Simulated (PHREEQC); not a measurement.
PHREEQC input (ion-association model, wateq4f.dat):

```
SOLUTION 1
  temp 25
  units mmol/kgw
  pH 7 charge
  F 24.6
  N(-3) 10.8
  Si 1.5
END
```

Output (species under 1e-08 mol/kgw left out):

```
Initial solution 1.

-----------------------------Solution composition------------------------------

	Elements           Molality       Moles

	F                 2.460e-02   2.460e-02
	N(-3)             1.080e-02   1.080e-02
	Si                1.500e-03   1.500e-03

----------------------------Description of solution----------------------------

                                       pH  =   3.215      Charge balance
                                       pe  =   4.000
                        Activity of water  =   1.000
                 Ionic strength (mol/kgw)  =   1.297e-02
                       Mass of water (kg)  =   1.000e+00
                 Total alkalinity (eq/kg)  =  -1.380e-02
                       Temperature (°C)  =  25.00
                  Electrical balance (eq)  =   3.513e-17
 Percent error, 100*(Cat-|An|)/(Cat+|An|)  =   0.00
                               Iterations  =   8
                                  Total H  = 1.110634e+02
                                  Total O  = 5.550622e+01

----------------------------Distribution of species----------------------------

                                               Log       Log       Log    mole V
   Species          Molality    Activity  Molality  Activity     Gamma  cm³/mol

   H+              6.729e-04   6.088e-04    -3.172    -3.215    -0.043      0.00
   H2O             5.551e+01   9.995e-01     1.744    -0.000     0.000     18.07
F             2.460e-02
   F-              8.261e-03   7.339e-03    -2.083    -2.134    -0.051     (0)
   HF              6.681e-03   6.701e-03    -2.175    -2.174     0.001     (0)
   SiF6-2          1.500e-03   9.557e-04    -2.824    -3.020    -0.196     (0)
   HF2-            2.124e-04   1.887e-04    -3.673    -3.724    -0.051     (0)
   H2F2            1.167e-04   1.170e-04    -3.933    -3.932     0.001     (0)
N(-3)         1.080e-02
   NH4+            1.080e-02   9.622e-03    -1.967    -2.017    -0.050     (0)
Si            1.500e-03
   SiF6-2          1.500e-03   9.557e-04    -2.824    -3.020    -0.196     (0)
   H4SiO4          2.926e-08   2.935e-08    -7.534    -7.532     0.001     (0)

------------------------------Saturation indices-------------------------------

  Phase               SI** log IAP   log K(298 K,   1 atm)

  Chalcedony       -3.98     -7.53   -3.55  SiO2
  Cristobalite     -3.94     -7.53   -3.59  SiO2
  H2(g)           -14.43    -17.58   -3.15  H2
  H2O(g)           -1.51     -0.00    1.51  H2O
  NH3(g)           -9.82     -8.05    1.77  NH3
  O2(g)           -54.33    -57.22   -2.89  O2
  Quartz           -3.55     -7.53   -3.98  SiO2
  Silicagel        -4.51     -7.53   -3.02  SiO2
  SiO2(a)          -4.82     -7.53   -2.71  SiO2

**For a gas, SI = log10(fugacity). Fugacity = pressure * phi / 1 atm.
  For ideal gases, phi = 1.
```

This is a speciation only: nothing precipitates in the calculation. SiF6-2 is the database's only silicon fluoride. Rows of some solids may be left out of the saturation table. The pe isn't typed and stays at its default of 4, so the indices of metals, sulfur and redox gases mean little.
